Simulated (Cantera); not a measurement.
Feed: 1 mol C2H4, 0.24 mol O2, 0.17 mol N2, equilibrated at 0.100 bar.

Cantera equilibrium calculation (NASA polynomials, part measured and part estimated; ideal gas, pure solids and liquids). Candidate condensed phases: C, C6H6, C7H8, C8H18, H2O; 136 gas species. Rates play no part.

**Question.** At 2075 K, list the 6 most abundant gas species with their mole fractions, and the condensed phases.

**Answer.** H2 0.745, CO 0.180, N2 0.0617, H 0.00727, HCN 0.00420, C2H2 (acetylene) 0.000925. Condensed: C(graphite).
